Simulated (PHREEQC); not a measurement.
Predominance of Cd at 25 °C: total Cd 1e-05 mol/kgw, in an inert sodium salt; pH is set by adding NaOH or an inert acid, and the ionic strength runs from 0.10 to 0.63 mol/kgw over the map. No CO2 enters from the air. The second axis is log10 of total C(4) in mol/kgw; Cd is present as Cd, under 0.21 atm of O2. The run lets Cd(OH)2, Otavite precipitate or redissolve, and no other solid.  Each point names the form that holds most of the Cd.

All values are PHREEQC results (ion-association model, wateq4f.dat), not measurements.

```
log total C(4) | pH from 1 to 13 in steps of 1
    -1 | aaaaabbbbbbcc
 -1.42 | aaaaaabbbbbcc
 -1.83 | aaaaaabbbbbcc
 -2.25 | aaaaaabbbbbcc
 -2.67 | aaaaaabbbbbcc
 -3.08 | aaaaaaabbbccc
  -3.5 | aaaaaaabbbccc
 -3.92 | aaaaaaaabbccc
 -4.33 | aaaaaaaabbccc
 -4.75 | aaaaaaaaabccc
 -5.17 | aaaaaaaaacccc
 -5.58 | aaaaaaaaacccc
    -6 | aaaaaaaaacccc
```

Key: a = Cd+2, b = Otavite (solid), c = Cd(OH)2 (solid).

Phases and species missing from the database can't appear, and slow reactions may keep a real system off this map.
